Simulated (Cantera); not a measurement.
Input: 1 mol c-C4F8, 0.1 mol CH4, 0.15 mol F2, equilibrated at 3223.15 K and 12.8 Torr.

These are equilibrium values from Cantera (NASA tables, ideal gas, pure condensed phases), not measurements of a reactor. The feed counts by its element totals alone. The numbers say what is thermodynamically allowed, not how fast it happens.

```
species             before     after
----------------  --------  --------
CF4                1.69e-7     0.823
HF                  0.0402     0.168
CF2                 0.0154   0.00706
F                    0.717   0.00146
C3                  0.0895     <1e-9
C                   0.0175     <1e-9
C2                  0.0117     <1e-9
CF                   0.103   1.62e-6
C5                 0.00203     <1e-9
C4                0.000446     <1e-9
H                  0.00266   4.48e-8
C2H                4.61e-5     <1e-9
C2F2               1.27e-5   9.25e-9
CF3                1.02e-5  0.000985
C(graphite), mol         0      2.12
```
Gas species are given as mole fractions.

### Question
Name the change that produced these shifts.
A. temperature from 3223.15 K to 2223.15 K
B. temperature from 3223.15 K to 1748 K
C. pressure from 12.8 Torr to 7.50 Torr
D. c-C4F8 replaced by CH2F2

### Answer
B, temperature from 3223.15 K to 1748 K. Gases not in the tables: C2F6 and larger saturated fluorocarbons
